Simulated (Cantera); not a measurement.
Cantera run:

```python
import numpy as np
import cantera as ct

gas_names = [...]  # 123 gases of nasa_gas.yaml made of C, H, O, Si
cond_names = """
    C(gr) C6H6(L) C7H8(L) C8H18(L),n-octa H2O(s) H2O(L) Si(cr) Si(L) SiC(b) SiO2(Lqz) SiO2(hqz) SiO2(L)
""".split()


# ... load() reads the species with a 1 bar reference pressure and builds the phases ...
atoms = {
    'HMDSO': {'Si': 2, 'C': 6, 'H': 18, 'O': 1},
    'O3': {'O': 3},
    'H2': {'H': 2},
}
top_T = {'C(gr)': 4500, 'SiC(b)': 3050}  # K; cautious upper limits of use, not melting points


# ... equilibrate(T, P, feed) seeds the gas with the atoms and calls Mixture.equilibrate('TP', solver="vcs", rtol=1e-11, max_steps=5000) ...
results = []
feed = {'HMDSO': 1, 'O3': 1.8, 'H2': 6.1}  # mol
for P in [5, 15, 45, 140, 410, 1200, 3700, 11000, 33000, 100000]:
    for T in [973, 1073, 1173, 1273, 1373, 1473, 1573, 1673, 1773, 1873]:
        mix = equilibrate(T, P, feed)
        results.append((T, P, feed, dict(zip(mix.species_names, mix.species_moles))))

for T, P, feed, n in results:
    print(f"{T:7g} {P:10.4g}  " + (" + ".join(c for c in cond_names if n.get(c, 0) > 1e-12) or "gas only"))
```

Output:

```
    973          5  C(gr) + SiO2(hqz)
   1073          5  C(gr) + SiO2(hqz)
   1173          5  SiC(b) + SiO2(hqz)
   1273          5  SiC(b) + SiO2(hqz)
   1373          5  SiC(b)
   1473          5  SiC(b)
   1573          5  SiC(b)
   1673          5  SiC(b)
   1773          5  SiC(b)
   1873          5  SiC(b)
    973         15  C(gr) + SiO2(hqz)
   1073         15  C(gr) + SiO2(hqz)
   1173         15  C(gr) + SiC(b) + SiO2(hqz)
   1273         15  SiC(b) + SiO2(hqz)
   1373         15  SiC(b)
   1473         15  SiC(b)
   1573         15  SiC(b)
   1673         15  SiC(b)
   1773         15  SiC(b)
   1873         15  SiC(b)
    973         45  C(gr) + SiO2(hqz)
   1073         45  C(gr) + SiO2(hqz)
   1173         45  C(gr) + SiO2(hqz)
   1273         45  SiC(b) + SiO2(hqz)
   1373         45  SiC(b) + SiO2(hqz)
   1473         45  SiC(b)
   1573         45  SiC(b)
   1673         45  SiC(b)
   1773         45  SiC(b)
   1873         45  SiC(b)
    973        140  C(gr) + SiO2(hqz)
   1073        140  C(gr) + SiO2(hqz)
   1173        140  C(gr) + SiO2(hqz)
   1273        140  C(gr) + SiC(b) + SiO2(hqz)
   1373        140  SiC(b) + SiO2(hqz)
   1473        140  SiC(b)
   1573        140  SiC(b)
   1673        140  SiC(b)
   1773        140  SiC(b)
   1873        140  SiC(b)
    973        410  C(gr) + SiO2(hqz)
   1073        410  C(gr) + SiO2(hqz)
   1173        410  C(gr) + SiO2(hqz)
   1273        410  C(gr) + SiO2(hqz)
   1373        410  SiC(b) + SiO2(hqz)
   1473        410  SiC(b) + SiO2(hqz)
   1573        410  SiC(b)
   1673        410  SiC(b)
   1773        410  SiC(b)
   1873        410  SiC(b)
    973       1200  C(gr) + SiO2(hqz)
   1073       1200  C(gr) + SiO2(hqz)
   1173       1200  C(gr) + SiO2(hqz)
   1273       1200  C(gr) + SiO2(hqz)
   1373       1200  C(gr) + SiC(b) + SiO2(hqz)
   1473       1200  SiC(b) + SiO2(hqz)
   1573       1200  SiC(b) + SiO2(hqz)
   1673       1200  SiC(b)
   1773       1200  SiC(b)
   1873       1200  SiC(b)
    973       3700  C(gr) + SiO2(hqz)
   1073       3700  C(gr) + SiO2(hqz)
   1173       3700  C(gr) + SiO2(hqz)
   1273       3700  C(gr) + SiO2(hqz)
   1373       3700  C(gr) + SiO2(hqz)
   1473       3700  SiC(b) + SiO2(hqz)
   1573       3700  SiC(b) + SiO2(hqz)
   1673       3700  SiC(b)
   1773       3700  SiC(b)
   1873       3700  SiC(b)
    973    1.1e+04  C(gr) + SiO2(hqz)
   1073    1.1e+04  C(gr) + SiO2(hqz)
   1173    1.1e+04  C(gr) + SiO2(hqz)
   1273    1.1e+04  C(gr) + SiO2(hqz)
   1373    1.1e+04  C(gr) + SiO2(hqz)
   1473    1.1e+04  C(gr) + SiO2(hqz)
   1573    1.1e+04  SiC(b) + SiO2(hqz)
   1673    1.1e+04  SiC(b) + SiO2(hqz)
   1773    1.1e+04  SiC(b)
   1873    1.1e+04  SiC(b)
    973    3.3e+04  C(gr) + SiO2(hqz)
   1073    3.3e+04  C(gr) + SiO2(hqz)
   1173    3.3e+04  C(gr) + SiO2(hqz)
   1273    3.3e+04  C(gr) + SiO2(hqz)
   1373    3.3e+04  C(gr) + SiO2(hqz)
   1473    3.3e+04  C(gr) + SiO2(hqz)
   1573    3.3e+04  C(gr) + SiC(b) + SiO2(hqz)
   1673    3.3e+04  SiC(b) + SiO2(hqz)
   1773    3.3e+04  SiC(b) + SiO2(L)
   1873    3.3e+04  SiC(b)
    973      1e+05  C(gr) + SiO2(hqz)
   1073      1e+05  C(gr) + SiO2(hqz)
   1173      1e+05  C(gr) + SiO2(hqz)
   1273      1e+05  C(gr) + SiO2(hqz)
   1373      1e+05  C(gr) + SiO2(hqz)
   1473      1e+05  C(gr) + SiO2(hqz)
   1573      1e+05  C(gr) + SiO2(hqz)
   1673      1e+05  SiC(b) + SiO2(hqz)
   1773      1e+05  SiC(b) + SiO2(L)
   1873      1e+05  SiC(b) + SiO2(L)
```

Equilibrium computed with Cantera from the NASA thermochemical tables; the gas is ideal and each condensed phase is pure. The feed counts by its element totals alone. Mutual solubility and eutectic melting of coexisting phases are not modelled. The tables hold silica as quartz up to 1696 K and as liquid above; real silica turns to tridymite and cristobalite and melts near 1996 K.
